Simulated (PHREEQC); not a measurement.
0.64 g of hydrous ferric oxide (600 m²/g; 0.2 weak and 0.005 strong sites per Fe, Dzombak-Morel constants, diffuse double layer) in 1 kg of water with 0.1 mol/kgw of an inert sodium salt, at 25 °C; the pH is set by adding NaOH or the inert anion's acid. Oxygen is held at 0.21 atm. The system is closed to CO2. No solid was allowed to form.

Base run: PHREEQC, ion-association model, wateq4f.dat. Each further column changes one thing. The table gives surface charge σ (C/m²).

```json
[
 {"pH": "4", "base": "0.321", "background salt from 0.1 to 0.01 mol/kgw": "0.218", "oxide from 0.64 to 3.2 g/kgw": "0.322", "0.007 mol/kgw CdCl2 added": "0.326"},
 {"pH": "4.67", "base": "0.253", "background salt from 0.1 to 0.01 mol/kgw": "___", "oxide from 0.64 to 3.2 g/kgw": "0.254", "0.007 mol/kgw CdCl2 added": "___"},
 {"pH": "5.33", "base": "0.177", "background salt from 0.1 to 0.01 mol/kgw": "0.088", "oxide from 0.64 to 3.2 g/kgw": "0.178", "0.007 mol/kgw CdCl2 added": "0.187"},
 {"pH": "6", "base": "0.111", "background salt from 0.1 to 0.01 mol/kgw": "___", "oxide from 0.64 to 3.2 g/kgw": "0.112", "0.007 mol/kgw CdCl2 added": "0.123"},
 {"pH": "6.67", "base": "0.063", "background salt from 0.1 to 0.01 mol/kgw": "0.025", "oxide from 0.64 to 3.2 g/kgw": "0.063", "0.007 mol/kgw CdCl2 added": "0.097"},
 {"pH": "7.33", "base": "0.029", "background salt from 0.1 to 0.01 mol/kgw": "0.011", "oxide from 0.64 to 3.2 g/kgw": "0.029", "0.007 mol/kgw CdCl2 added": "0.102"},
 {"pH": "8", "base": "0.004", "background salt from 0.1 to 0.01 mol/kgw": "0.001", "oxide from 0.64 to 3.2 g/kgw": "0.004", "0.007 mol/kgw CdCl2 added": "0.105"},
 {"pH": "8.67", "base": "-0.020", "background salt from 0.1 to 0.01 mol/kgw": "-0.007", "oxide from 0.64 to 3.2 g/kgw": "-0.020", "0.007 mol/kgw CdCl2 added": "0.105"},
 {"pH": "9.33", "base": "-0.051", "background salt from 0.1 to 0.01 mol/kgw": "-0.020", "oxide from 0.64 to 3.2 g/kgw": "-0.051", "0.007 mol/kgw CdCl2 added": "___"},
 {"pH": "10", "base": "-0.094", "background salt from 0.1 to 0.01 mol/kgw": "-0.040", "oxide from 0.64 to 3.2 g/kgw": "-0.094", "0.007 mol/kgw CdCl2 added": "0.088"},
 {"pH": "10.67", "base": "-0.154", "background salt from 0.1 to 0.01 mol/kgw": "-0.075", "oxide from 0.64 to 3.2 g/kgw": "-0.154", "0.007 mol/kgw CdCl2 added": "0.062"},
 {"pH": "11.33", "base": "-0.229", "background salt from 0.1 to 0.01 mol/kgw": "-0.132", "oxide from 0.64 to 3.2 g/kgw": "-0.230", "0.007 mol/kgw CdCl2 added": "___"},
 {"pH": "12", "base": "-0.307", "background salt from 0.1 to 0.01 mol/kgw": "-0.230", "oxide from 0.64 to 3.2 g/kgw": "-0.307", "0.007 mol/kgw CdCl2 added": "0.002"}
]
```

Some entries are withheld; supply them.


- 4.67, background salt from 0.1 to 0.01 mol/kgw: 0.144
- 4.67, 0.007 mol/kgw CdCl2 added: 0.262
- 6, background salt from 0.1 to 0.01 mol/kgw: 0.050
- 9.33, 0.007 mol/kgw CdCl2 added: 0.101
- 11.33, 0.007 mol/kgw CdCl2 added: 0.032

 In at least one series the solution becomes supersaturated in solids that the run did not let form, among them Cd(OH)2, CdOHCl.
